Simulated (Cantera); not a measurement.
A Cantera script and what it prints.

```python
import numpy as np
import cantera as ct

gas_names = """
    C CN CO CO2 C2 CCN CNC C2N2 C2O C3 C3O2 C4 C4N2 C5 N NCO NO NO2 NO3 N2 N2O O O2 O3 Si SiC SiC2 SiN
    SiO SiO2 Si2 Si2C Si2N Si3
""".split()
cond_names = """
    C(gr) Si(cr) Si(L) SiC(b) SiO2(Lqz) SiO2(hqz) SiO2(L) Si2N2O(s) Si3N4(a)
""".split()


# ... load() reads the species with a 1 bar reference pressure and builds the phases ...
atoms = {
    'SiC': {'Si': 1, 'C': 1},
    'O2': {'O': 2},
    'N2': {'N': 2},
    'N2O': {'N': 2, 'O': 1},
}
top_T = {'C(gr)': 4500, 'SiC(b)': 3050, 'Si2N2O(s)': 2100, 'Si3N4(a)': 2400}  # K; cautious upper limits of use, not melting points


# ... equilibrate(T, P, feed) seeds the gas with the atoms and calls Mixture.equilibrate('TP', solver="vcs", rtol=1e-11, max_steps=5000) ...
results = []
feed = {'SiC': 1, 'O2': 0.0032, 'N2': 480, 'N2O': 0.03}  # mol
for P in [0.1, 1, 10, 100, 1000, 10000, 100000, 1000000]:
    for T in [1023, 1073, 1123, 1173, 1223, 1273, 1323, 1373, 1423, 1473, 1523, 1573, 1623, 1673]:
        mix = equilibrate(T, P, feed)
        results.append((T, P, feed, dict(zip(mix.species_names, mix.species_moles))))

for T, P, feed, n in results:
    print(f"{T:7g} {P:10.4g}  " + (" + ".join(c for c in cond_names if n.get(c, 0) > 1e-12) or "gas only"))
```

Output:

```
   1023        0.1  C(gr) + SiC(b) + Si2N2O(s)
   1073        0.1  SiC(b) + Si2N2O(s)
   1123        0.1  SiC(b) + Si2N2O(s)
   1173        0.1  SiC(b) + Si2N2O(s)
   1223        0.1  SiC(b)
   1273        0.1  SiC(b)
   1323        0.1  SiC(b)
   1373        0.1  SiC(b)
   1423        0.1  SiC(b)
   1473        0.1  SiC(b)
   1523        0.1  C(gr) + SiC(b)
   1573        0.1  C(gr) + SiC(b)
   1623        0.1  C(gr) + SiC(b)
   1673        0.1  C(gr)
   1023          1  C(gr) + Si2N2O(s) + Si3N4(a)
   1073          1  C(gr) + SiC(b) + Si2N2O(s)
   1123          1  SiC(b) + Si2N2O(s)
   1173          1  SiC(b) + Si2N2O(s)
   1223          1  SiC(b) + Si2N2O(s)
   1273          1  SiC(b) + Si3N4(a)
   1323          1  SiC(b)
   1373          1  SiC(b)
   1423          1  SiC(b)
   1473          1  SiC(b)
   1523          1  SiC(b)
   1573          1  SiC(b)
   1623          1  C(gr) + SiC(b)
   1673          1  C(gr) + SiC(b)
   1023         10  C(gr) + Si2N2O(s) + Si3N4(a)
   1073         10  C(gr) + Si2N2O(s) + Si3N4(a)
   1123         10  C(gr) + Si2N2O(s) + Si3N4(a)
   1173         10  SiC(b) + Si2N2O(s)
   1223         10  SiC(b) + Si2N2O(s)
   1273         10  SiC(b) + Si2N2O(s) + Si3N4(a)
   1323         10  SiC(b) + Si3N4(a)
   1373         10  SiC(b) + Si3N4(a)
   1423         10  SiC(b)
   1473         10  SiC(b)
   1523         10  SiC(b)
   1573         10  SiC(b)
   1623         10  SiC(b)
   1673         10  SiC(b)
   1023        100  C(gr) + Si2N2O(s) + Si3N4(a)
   1073        100  C(gr) + Si2N2O(s) + Si3N4(a)
   1123        100  C(gr) + Si2N2O(s) + Si3N4(a)
   1173        100  C(gr) + Si2N2O(s) + Si3N4(a)
   1223        100  C(gr) + Si2N2O(s) + Si3N4(a)
   1273        100  SiC(b) + Si2N2O(s) + Si3N4(a)
   1323        100  SiC(b) + Si3N4(a)
   1373        100  SiC(b) + Si3N4(a)
   1423        100  SiC(b) + Si3N4(a)
   1473        100  SiC(b) + Si3N4(a)
   1523        100  SiC(b)
   1573        100  SiC(b)
   1623        100  SiC(b)
   1673        100  SiC(b)
   1023       1000  C(gr) + Si2N2O(s) + Si3N4(a)
   1073       1000  C(gr) + Si2N2O(s) + Si3N4(a)
   1123       1000  C(gr) + Si2N2O(s) + Si3N4(a)
   1173       1000  C(gr) + Si2N2O(s) + Si3N4(a)
   1223       1000  C(gr) + Si2N2O(s) + Si3N4(a)
   1273       1000  C(gr) + Si2N2O(s) + Si3N4(a)
   1323       1000  C(gr) + Si2N2O(s) + Si3N4(a)
   1373       1000  SiC(b) + Si3N4(a)
   1423       1000  SiC(b) + Si3N4(a)
   1473       1000  SiC(b) + Si3N4(a)
   1523       1000  SiC(b) + Si3N4(a)
   1573       1000  SiC(b) + Si3N4(a)
   1623       1000  SiC(b) + Si3N4(a)
   1673       1000  SiC(b)
   1023      1e+04  C(gr) + Si2N2O(s) + Si3N4(a)
   1073      1e+04  C(gr) + Si2N2O(s) + Si3N4(a)
   1123      1e+04  C(gr) + Si2N2O(s) + Si3N4(a)
   1173      1e+04  C(gr) + Si2N2O(s) + Si3N4(a)
   1223      1e+04  C(gr) + Si2N2O(s) + Si3N4(a)
   1273      1e+04  C(gr) + Si2N2O(s) + Si3N4(a)
   1323      1e+04  C(gr) + Si2N2O(s) + Si3N4(a)
   1373      1e+04  C(gr) + Si2N2O(s) + Si3N4(a)
   1423      1e+04  C(gr) + Si3N4(a)
   1473      1e+04  C(gr) + Si3N4(a)
   1523      1e+04  SiC(b) + Si3N4(a)
   1573      1e+04  SiC(b) + Si3N4(a)
   1623      1e+04  SiC(b) + Si3N4(a)
   1673      1e+04  SiC(b) + Si3N4(a)
   1023      1e+05  C(gr) + Si2N2O(s) + Si3N4(a)
   1073      1e+05  C(gr) + Si2N2O(s) + Si3N4(a)
   1123      1e+05  C(gr) + Si2N2O(s) + Si3N4(a)
   1173      1e+05  C(gr) + Si2N2O(s) + Si3N4(a)
   1223      1e+05  C(gr) + Si2N2O(s) + Si3N4(a)
   1273      1e+05  C(gr) + Si2N2O(s) + Si3N4(a)
   1323      1e+05  C(gr) + Si2N2O(s) + Si3N4(a)
   1373      1e+05  C(gr) + Si2N2O(s) + Si3N4(a)
   1423      1e+05  C(gr) + Si2N2O(s) + Si3N4(a)
   1473      1e+05  C(gr) + Si2N2O(s) + Si3N4(a)
   1523      1e+05  C(gr) + Si3N4(a)
   1573      1e+05  C(gr) + Si3N4(a)
   1623      1e+05  C(gr) + Si3N4(a)
   1673      1e+05  C(gr) + Si3N4(a)
   1023      1e+06  C(gr) + Si2N2O(s) + Si3N4(a)
   1073      1e+06  C(gr) + Si2N2O(s) + Si3N4(a)
   1123      1e+06  C(gr) + Si2N2O(s) + Si3N4(a)
   1173      1e+06  C(gr) + Si2N2O(s) + Si3N4(a)
   1223      1e+06  C(gr) + Si2N2O(s) + Si3N4(a)
   1273      1e+06  C(gr) + Si2N2O(s) + Si3N4(a)
   1323      1e+06  C(gr) + Si2N2O(s) + Si3N4(a)
   1373      1e+06  C(gr) + Si2N2O(s) + Si3N4(a)
   1423      1e+06  C(gr) + Si2N2O(s) + Si3N4(a)
   1473      1e+06  C(gr) + Si2N2O(s) + Si3N4(a)
   1523      1e+06  C(gr) + Si2N2O(s) + Si3N4(a)
   1573      1e+06  C(gr) + Si2N2O(s) + Si3N4(a)
   1623      1e+06  C(gr) + Si3N4(a)
   1673      1e+06  C(gr) + Si3N4(a)
```

Method: chemical equilibrium by Gibbs-energy minimisation in Cantera with the NASA 1993 tables (ideal gas, pure condensed phases). Mutual solubility and eutectic melting of coexisting phases are not modelled.
